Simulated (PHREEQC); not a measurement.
PHREEQC input (ion-association model, wateq4f.dat):

```
SOLUTION 1
  temp 80
  units mmol/kgw
  pH 7 charge
  F 53.41
  N(-3) 16.41
  Si 8.1
END
```

Output (species under 1e-08 mol/kgw left out):

```
Initial solution 1.

-----------------------------Solution composition------------------------------

	Elements           Molality       Moles

	F                 5.341e-02   5.341e-02
	N(-3)             1.641e-02   1.641e-02
	Si                8.100e-03   8.100e-03

----------------------------Description of solution----------------------------

                                       pH  =   3.163      Charge balance
                                       pe  =   4.000
                        Activity of water  =   0.999
                 Ionic strength (mol/kgw)  =   2.401e-02
                       Mass of water (kg)  =   1.000e+00
                 Total alkalinity (eq/kg)  =  -3.700e-02
                       Temperature (°C)  =  80.00
                  Electrical balance (eq)  =   3.873e-12
 Percent error, 100*(Cat-|An|)/(Cat+|An|)  =   0.00
                               Iterations  =   7
                                  Total H  = 1.110930e+02
                                  Total O  = 5.551136e+01

----------------------------Distribution of species----------------------------

                                               Log       Log       Log    mole V
   Species          Molality    Activity  Molality  Activity     Gamma  cm³/mol

   H+              7.886e-04   6.866e-04    -3.103    -3.163    -0.060      0.00
   H2O             5.551e+01   9.994e-01     1.744    -0.000     0.000     18.54
F             5.341e-02
   HF              8.777e-03   8.825e-03    -2.057    -2.054     0.002     (0)
   SiF6-2          6.815e-03   3.572e-03    -2.167    -2.447    -0.281     (0)
   F-              3.439e-03   2.895e-03    -2.464    -2.538    -0.075     (0)
   HF2-            1.301e-04   1.095e-04    -3.886    -3.961    -0.075     (0)
   H2F2            2.303e-05   2.316e-05    -4.638    -4.635     0.002     (0)
N(-3)         1.641e-02
   NH4+            1.641e-02   1.389e-02    -1.785    -1.857    -0.073     (0)
   NH3             2.989e-07   2.989e-07    -6.524    -6.524     0.000     (0)
Si            8.100e-03
   SiF6-2          6.815e-03   3.572e-03    -2.167    -2.447    -0.281     (0)
   H4SiO4          1.285e-03   1.292e-03    -2.891    -2.889     0.002     (0)

------------------------------Saturation indices-------------------------------

  Phase               SI** log IAP   log K(353 K,   1 atm)

  Chalcedony        0.12     -2.89   -3.01  SiO2
  Cristobalite      0.07     -2.89   -2.96  SiO2
  H2(g)           -14.33    -17.68   -3.35  H2
  H2O(g)           -0.31     -0.00    0.31  H2O
  NH3(g)           -7.36     -6.52    0.84  NH3
  O2(g)           -38.94    -42.04   -3.11  O2
  Quartz            0.41     -2.89   -3.30  SiO2
  Silicagel        -0.38     -2.89   -2.51  SiO2
  SiO2(a)          -0.56     -2.89   -2.33  SiO2

**For a gas, SI = log10(fugacity). Fugacity = pressure * phi / 1 atm.
  For ideal gases, phi = 1.
```

Precipitation was switched off in this run. The solution is supersaturated, for example in Quartz (slow to form), Chalcedony (slow to form), so a real one may precipitate; this is no full list. Away from 25 °C the constants follow the database's enthalpies or fits; those with neither stay at their 25 °C values. SiF6-2 is the database's only silicon fluoride. Rows of some solids may be left out of the saturation table. The pe isn't typed and stays at its default of 4, so the indices of metals, sulfur and redox gases mean little. Solids whose constants lack an enthalpy keep their 25 °C log K in the table.
